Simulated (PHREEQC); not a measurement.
Part of a PHREEQC output (ion-association model, phreeqc.dat) (species under 1e-09 mol/kgw left out):

```
Initial solution 1.

-----------------------------Solution composition------------------------------

	Elements           Molality       Moles

	Br                5.700e-03   5.700e-03
	Cl                1.400e-04   1.400e-04
	K                 7.100e-05   7.100e-05
	N(-3)             9.100e-03   9.100e-03
	Na                6.900e-05   6.900e-05

----------------------------Description of solution----------------------------

                                       pH  =   9.147      Charge balance
                                       pe  =   4.000
    Specific Conductance (µS/cm,  22°C)  = 773
                        Density (g/cm³)  =   0.99807
                               Volume (L)  =   1.00256
                        Activity of water  =   1.000
                 Ionic strength (mol/kgw)  =   5.852e-03
                       Mass of water (kg)  =   1.000e+00
                 Total alkalinity (eq/kg)  =   3.400e-03
                       Temperature (°C)  =  22.00
                  Electrical balance (eq)  =  -5.201e-19
 Percent error, 100*(Cat-|An|)/(Cat+|An|)  =  -0.00
                               Iterations  =   7
                                  Total H  = 1.110455e+02
                                  Total O  = 5.550623e+01

----------------------------Distribution of species----------------------------

                                               Log       Log       Log    mole V
   Species          Molality    Activity  Molality  Activity     Gamma  cm³/mol

   OH-             1.223e-05   1.126e-05    -4.913    -4.948    -0.036     -4.19
   H2O             5.551e+01   9.997e-01     1.744    -0.000     0.000     18.06
Br            5.700e-03
   Br-             5.700e-03   5.245e-03    -2.244    -2.280    -0.036     24.46
Cl            1.400e-04
   Cl-             1.400e-04   1.290e-04    -3.854    -3.889    -0.035     18.02
K             7.100e-05
   K+              7.100e-05   6.541e-05    -4.149    -4.184    -0.036      8.95
N(-3)         9.100e-03
   NH4+            5.712e-03   5.251e-03    -2.243    -2.280    -0.037     17.90
   NH3             3.388e-03   3.392e-03    -2.470    -2.470     0.001     24.29
Na            6.900e-05
   Na+             6.900e-05   6.370e-05    -4.161    -4.196    -0.035     -1.58

------------------------------Saturation indices-------------------------------

  Phase               SI** log IAP   log K(295 K,   1 atm)

  H2(g)           -26.34    -29.43   -3.09  H2
  H2O(g)           -1.58     -0.00    1.58  H2O
  Halite           -9.65     -8.09    1.57  NaCl
  NH3(g)           -4.33     -2.47    1.86  NH3
  O2(g)           -31.62    -34.49   -2.87  O2
  Sylvite          -8.96     -8.07    0.88  KCl

**For a gas, SI = log10(fugacity). Fugacity = pressure * phi / 1 atm.
  For ideal gases, phi = 1.
```

**Question.** What share of the N does its main species hold, and what mean charge does dissolved N carry?

**Answer.** NH4+ holds 63 % of the N; over all its species the charge per N is 0.63.

No solid was allowed to form. Species that the database lacks are ignored. Rows of some solids may be left out of the saturation table. The pe isn't typed and stays at its default of 4, so the indices of metals, sulfur and redox gases mean little.
